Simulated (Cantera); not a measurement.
Input (Python, Cantera):

```python
import numpy as np
import cantera as ct

gas = ct.Solution("gri30.yaml")
gas.TPX = 1298, 100000, {'C2H4': 0.03, 'O2': 0.0021, 'N2': 1}
reactor = ct.IdealGasConstPressureReactor(gas, energy="off", clone=False)
net = ct.ReactorNet([reactor])
net.rtol, net.atol = 1e-08, 1e-18
show = ['C2H4', 'O2', 'CO2', 'CH2', 'CO', 'C2H']
times = np.geomspace(0.0005, 6, 15)

steps = ct.SolutionArray(gas, extra=["t"])
rows = []
print(f"{'t/s':>10s}{'T/K':>9s}{'P/Pa':>11s}" + "".join(f"{s:>11s}" for s in show))
for t in times:
    while net.time < t:
        t_next = net.step()
        steps.append(gas.state, t=t_next)
    rows.append([np.interp(t, steps.t, y) for y in (steps.T, steps.P, *steps(*show).X.T)])
    print(f"{t:10.3e}{rows[-1][0]:9.1f}{rows[-1][1]:11.4g}" + "".join(f"{x:11.3e}" for x in rows[-1][2:]))
rate = np.gradient(steps.T, steps.t)
print("integrator steps:", len(steps.t))
if steps.T.max() > steps.T[0] + 200:
    print(f"time of steepest temperature rise: {steps.t[rate.argmax()]:.4e} s")
gas.TPX = 1298, 100000, {'C2H4': 0.03, 'O2': 0.0021, 'N2': 1}
gas.equilibrate("TP")
print(f"equilibrium (TP): T = {gas.T:.1f} K  " + "  ".join(f"{s} {gas[s].X[0]:.3e}" for s in show))
```

It prints:

```
       t/s      T/K       P/Pa       C2H4         O2        CO2        CH2         CO        C2H
 5.000e-04   1298.0      1e+05  2.890e-02  1.990e-03  3.111e-08  1.869e-08  3.067e-05  3.236e-10
 9.780e-04   1298.0      1e+05  2.551e-02  1.089e-03  1.362e-05  7.831e-07  1.018e-03  8.506e-09
 1.913e-03   1298.0      1e+05  2.277e-02  5.426e-04  2.759e-05  3.793e-07  1.909e-03  4.180e-09
 3.742e-03   1298.0      1e+05  2.045e-02  2.720e-04  3.380e-05  1.399e-07  2.469e-03  2.259e-09
 7.319e-03   1298.0      1e+05  1.815e-02  1.319e-04  3.622e-05  4.643e-08  2.836e-03  1.393e-09
 1.432e-02   1298.0      1e+05  1.573e-02  6.079e-05  3.714e-05  1.485e-08  3.081e-03  9.198e-10
 2.800e-02   1298.0      1e+05  1.319e-02  2.645e-05  3.750e-05  4.721e-09  3.237e-03  6.181e-10
 5.477e-02   1298.0      1e+05  1.064e-02  1.085e-05  3.763e-05  1.428e-09  3.325e-03  4.157e-10
 1.071e-01   1298.0      1e+05  8.184e-03  4.120e-06  3.765e-05  3.671e-10  3.363e-03  2.856e-10
 2.096e-01   1298.0      1e+05  5.897e-03  1.362e-06  3.764e-05  7.224e-11  3.372e-03  2.104e-10
 4.099e-01   1298.0      1e+05  3.903e-03  3.386e-07  3.760e-05  1.396e-11  3.370e-03  1.698e-10
 8.018e-01   1298.0      1e+05  2.502e-03  4.980e-08  3.758e-05  5.591e-12  3.366e-03  1.429e-10
 1.568e+00   1298.0      1e+05  1.877e-03  2.660e-09  3.759e-05  4.134e-12  3.365e-03  1.278e-10
 3.067e+00   1298.0      1e+05  1.750e-03  1.506e-11  3.764e-05  3.941e-12  3.366e-03  1.232e-10
 6.000e+00   1298.0      1e+05  1.735e-03  8.414e-16  3.773e-05  3.947e-12  3.369e-03  1.203e-10
integrator steps: 1930
equilibrium (TP): T = 1298.0 K  C2H4 5.284e-04  O2 1.741e-29  CO2 1.118e-10  CH2 1.973e-12  CO 3.962e-03  C2H 2.243e-11
```

Cantera simulation using GRI-Mech 3.0 (53 species, 325 reactions); the numbers are that mechanism's predictions, not measurements. GRI-Mech 3.0 was tuned for natural gas; its chemistry of ethylene as a main component is partial and can be far from experiment. GRI-Mech 3.0 stops at C3 and has no aromatics, soot or wall deposition, so with more carbon than oxygen in the feed, carbon stays in small species such as C2H2 where larger ones or solid carbon would form.
